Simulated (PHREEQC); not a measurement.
PHREEQC input (ion-association model, wateq4f.dat):

```
SOLUTION 1
  temp 20
  units mol/kgw
  pH 7 charge
  S(6) 0.11
  Na 0.11
  N(5) 0.03
  Ca 0.015
END
```

Output (species under 1e-12 mol/kgw left out):

```
Initial solution 1.

-----------------------------Solution composition------------------------------

	Elements           Molality       Moles

	Ca                1.500e-02   1.500e-02
	N(5)              3.000e-02   3.000e-02
	Na                1.100e-01   1.100e-01
	S(6)              1.100e-01   1.100e-01

----------------------------Description of solution----------------------------

                                       pH  =   1.388      Charge balance
                                       pe  =   4.000
                        Activity of water  =   0.995
                 Ionic strength (mol/kgw)  =   2.220e-01
                       Mass of water (kg)  =   1.000e+00
                 Total alkalinity (eq/kg)  =  -1.100e-01
                       Temperature (°C)  =  20.00
                  Electrical balance (eq)  =  -6.490e-13
 Percent error, 100*(Cat-|An|)/(Cat+|An|)  =  -0.00
                               Iterations  =   8
                                  Total H  = 1.111224e+02
                                  Total O  = 5.603622e+01

----------------------------Distribution of species----------------------------

                                               Log       Log       Log    mole V
   Species          Molality    Activity  Molality  Activity     Gamma  cm³/mol

   H+              5.152e-02   4.095e-02    -1.288    -1.388    -0.100      0.00
   H2O             5.551e+01   9.948e-01     1.744    -0.002     0.000     18.05
Ca            1.500e-02
   Ca+2            8.047e-03   2.537e-03    -2.094    -2.596    -0.501     (0)
   CaSO4           5.268e-03   5.545e-03    -2.278    -2.256     0.022     (0)
   CaHSO4+         1.684e-03   1.253e-03    -2.774    -2.902    -0.128     (0)
N(5)          3.000e-02
   NO3-            3.000e-02   2.062e-02    -1.523    -1.686    -0.163     (0)
Na            1.100e-01
   Na+             1.042e-01   7.713e-02    -0.982    -1.113    -0.131     (0)
   NaSO4-          5.798e-03   4.299e-03    -2.237    -2.367    -0.130     (0)
S(6)          1.100e-01
   HSO4-           5.680e-02   4.109e-02    -1.246    -1.386    -0.141     (0)
   SO4-2           4.045e-02   1.149e-02    -1.393    -1.940    -0.547     (0)
   NaSO4-          5.798e-03   4.299e-03    -2.237    -2.367    -0.130     (0)
   CaSO4           5.268e-03   5.545e-03    -2.278    -2.256     0.022     (0)
   CaHSO4+         1.684e-03   1.253e-03    -2.774    -2.902    -0.128     (0)

------------------------------Saturation indices-------------------------------

  Phase               SI** log IAP   log K(293 K,   1 atm)

  Gypsum            0.04     -4.54   -4.58  CaSO4:2H2O
  H2(g)           -10.78    -13.90   -3.13  H2
  H2O(g)           -1.64     -0.00    1.64  H2O
  Mirabilite       -2.84     -4.19   -1.35  Na2SO4:10H2O
  O2(g)           -63.36    -66.22   -2.85  O2
  Portlandite     -23.01      0.18   23.19  Ca(OH)2
  Thenardite       -3.99     -4.17   -0.17  Na2SO4

**For a gas, SI = log10(fugacity). Fugacity = pressure * phi / 1 atm.
  For ideal gases, phi = 1.
```

No solid was allowed to form. Rows of some solids may be left out of the saturation table. The pe isn't typed and stays at its default of 4, so the indices of metals, sulfur and redox gases mean little.
